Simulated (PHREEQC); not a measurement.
NH3 is added in steps, without added water, to 1 kg of water holding 0.0046 mol/kgw HF, 0.049 mol/kgw H2SiF6, 0.00018 mol/kgw H3BO3 and 0.032 mol/kgw HCl, at 35 °C. O2 is buffered at 0.21 atm. CO2 from the air is kept out. Only these solids could form: Chalcedony.

Base run: PHREEQC, ion-association model, wateq4f.dat. Each further column changes one thing. The table gives SiF6-2 (mol/kgw).

```json
[
 {"NH3 added (mol)": "0", "base": "0.0468", "HCl left out": "0.0470", "H3BO3 from 0.00018 to 0.0018 mol/kgw": "0.0458", "temperature from 35 to 90 °C": "0.0373", "no solid may form": "0.0474"},
 {"NH3 added (mol)": "0.095", "base": "0.0478", "HCl left out": "0.0486", "H3BO3 from 0.00018 to 0.0018 mol/kgw": "0.0468", "temperature from 35 to 90 °C": "0.0422", "no solid may form": "0.0481"},
 {"NH3 added (mol)": "0.1425", "base": "0.0466", "HCl left out": "0.0388", "H3BO3 from 0.00018 to 0.0018 mol/kgw": "0.0459", "temperature from 35 to 90 °C": "0.0448", "no solid may form": "0.0467"},
 {"NH3 added (mol)": "0.2375", "base": "0.0231", "HCl left out": "0.0152", "H3BO3 from 0.00018 to 0.0018 mol/kgw": "0.0227", "temperature from 35 to 90 °C": "0.0225", "no solid may form": "0.0233"},
 {"NH3 added (mol)": "0.285", "base": "0.0113", "HCl left out": "0.00339", "H3BO3 from 0.00018 to 0.0018 mol/kgw": "0.0110", "temperature from 35 to 90 °C": "0.0111", "no solid may form": "0.0116"},
 {"NH3 added (mol)": "0.38", "base": "5.20e-11", "HCl left out": "4.93e-12", "H3BO3 from 0.00018 to 0.0018 mol/kgw": "5.29e-11", "temperature from 35 to 90 °C": "4.36e-7", "no solid may form": "9.51e-9"},
 {"NH3 added (mol)": "0.4275", "base": "3.52e-12", "HCl left out": "7.86e-13", "H3BO3 from 0.00018 to 0.0018 mol/kgw": "3.59e-12", "temperature from 35 to 90 °C": "3.02e-8", "no solid may form": "6.22e-10"},
 {"NH3 added (mol)": "0.5225", "base": "2.30e-13", "HCl left out": "8.67e-14", "H3BO3 from 0.00018 to 0.0018 mol/kgw": "2.34e-13", "temperature from 35 to 90 °C": "1.99e-9", "no solid may form": "3.80e-11"},
 {"NH3 added (mol)": "0.57", "base": "9.51e-14", "HCl left out": "4.02e-14", "H3BO3 from 0.00018 to 0.0018 mol/kgw": "9.69e-14", "temperature from 35 to 90 °C": "8.23e-10", "no solid may form": "1.52e-11"},
 {"NH3 added (mol)": "0.665", "base": "2.51e-14", "HCl left out": "1.22e-14", "H3BO3 from 0.00018 to 0.0018 mol/kgw": "2.55e-14", "temperature from 35 to 90 °C": "2.17e-10", "no solid may form": "3.78e-12"},
 {"NH3 added (mol)": "0.7125", "base": "1.48e-14", "HCl left out": "0", "H3BO3 from 0.00018 to 0.0018 mol/kgw": "1.50e-14", "temperature from 35 to 90 °C": "1.28e-10", "no solid may form": "2.16e-12"},
 {"NH3 added (mol)": "0.8075", "base": "0", "HCl left out": "0", "H3BO3 from 0.00018 to 0.0018 mol/kgw": "0", "temperature from 35 to 90 °C": "5.29e-11", "no solid may form": "8.46e-13"},
 {"NH3 added (mol)": "0.855", "base": "0", "HCl left out": "0", "H3BO3 from 0.00018 to 0.0018 mol/kgw": "0", "temperature from 35 to 90 °C": "3.62e-11", "no solid may form": "5.65e-13"},
 {"NH3 added (mol)": "0.95", "base": "0", "HCl left out": "0", "H3BO3 from 0.00018 to 0.0018 mol/kgw": "0", "temperature from 35 to 90 °C": "1.87e-11", "no solid may form": "2.77e-13"}
]
```

SiF6-2 is the database's only silicon fluoride. Real BF4- forms and hydrolyses slowly; the run takes it at equilibrium. Constants without temperature data keep their 25 °C values here. In at least one series the solution becomes supersaturated in solids that the run did not let form, among them Chalcedony.
